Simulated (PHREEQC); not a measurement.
Reverse-osmosis permeate (model solution)

Synthetic water in mmol/kgw, 65 °C, pH 5.63, pe -1: Na 0.0379; K 2.26e-06; Ca 0.0665; Mg 0.000232; Cl 0.0218; S(6) 0.0316; Alkalinity (meq/kgw) 0.0867; Ba 3.78e-05; Si 0.000309; B 5.24e-05; Br 0.00283; Zn 1.97e-05; Mn(2) 0.00271.

Valence states are taken as typed.

All values are PHREEQC results (ion-association model, wateq4f.dat), not measurements.

Each row changes one thing in this solution. No solid was allowed to form.

```json
[
 {"case": "as made", "CO2 (mol/kgw)": "0.000405", "HCO3- (mol/kgw)": "8.89e-5", "CaSO4 (mol/kgw)": "4.82e-7", "CaHCO3+ (mol/kgw)": "9.36e-8", "MnSO4 (mol/kgw)": "2.45e-8", "MnHCO3+ (mol/kgw)": "1.95e-8", "SI of Barite (BaSO4)": "-2.43", "SI of Rhodochrosite (MnCO3)": "-2.92"},
 {"case": "pH from 5.63 to 6.63 at the same alkalinity", "CO2 (mol/kgw)": "3.93e-5", "HCO3- (mol/kgw)": "8.62e-5", "CaSO4 (mol/kgw)": "4.82e-7", "CaHCO3+ (mol/kgw)": "9.08e-8", "MnSO4 (mol/kgw)": "2.44e-8", "MnHCO3+ (mol/kgw)": "1.88e-8", "SI of Barite (BaSO4)": "-2.43", "SI of Rhodochrosite (MnCO3)": "-1.93"},
 {"case": "all concentrations times 3 at the same typed pH", "CO2 (mol/kgw)": "0.00118", "HCO3- (mol/kgw)": "0.000261", "CaSO4 (mol/kgw)": "3.73e-6", "CaHCO3+ (mol/kgw)": "7.72e-7", "MnSO4 (mol/kgw)": "1.87e-7", "MnHCO3+ (mol/kgw)": "1.58e-7", "SI of Barite (BaSO4)": "-1.55", "SI of Rhodochrosite (MnCO3)": "-2.02"},
 {"case": "temperature from 65 to 45 °C at the same typed pH", "CO2 (mol/kgw)": "0.000398", "HCO3- (mol/kgw)": "8.90e-5", "CaSO4 (mol/kgw)": "4.17e-7", "CaHCO3+ (mol/kgw)": "8.49e-8", "MnSO4 (mol/kgw)": "1.81e-8", "MnHCO3+ (mol/kgw)": "1.96e-8", "SI of Barite (BaSO4)": "-2.28", "SI of Rhodochrosite (MnCO3)": "-3.04"}
]
```

Away from 25 °C the constants follow the database's enthalpies or fits; those with neither stay at their 25 °C values.
